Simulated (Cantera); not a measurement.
A perfectly stirred reactor is fed with 25.4 % CH₄, 73.8 % CO₂, 0.814 % N₂, at 1.01 bar; it is held at 1723 K, and followed from long to short residence time.

Detailed kinetics in Cantera: GRI-Mech 3.0 (53 species, 325 reactions).

Predict: x(CH₄) at τ = 23.0 s; x(CO₂) at τ = 23.0 s; x(H₂O) at τ = 23.0 s; x(CH₂O) at τ = 23.0 s; x(HCO) at τ = 23.0 s; x(CH₄) at τ = 0.120 s; x(CO₂) at τ = 0.120 s; x(H₂O) at τ = 0.120 s; x(CH₂O) at τ = 0.120 s; x(HCO) at τ = 0.120 s.


```json
{
  "x(CH₄) at τ = 23.0 s": "0.00177",
  "x(CO₂) at τ = 23.0 s": "0.152",
  "x(H₂O) at τ = 23.0 s": "0.172",
  "x(CH₂O) at τ = 23.0 s": "3.17e-7",
  "x(HCO) at τ = 23.0 s": "2.71e-8",
  "x(CH₄) at τ = 0.120 s": "0.0300",
  "x(CO₂) at τ = 0.120 s": "0.303",
  "x(H₂O) at τ = 0.120 s": "0.196",
  "x(CH₂O) at τ = 0.120 s": "1.66e-5",
  "x(HCO) at τ = 0.120 s": "2.61e-8"
}
```
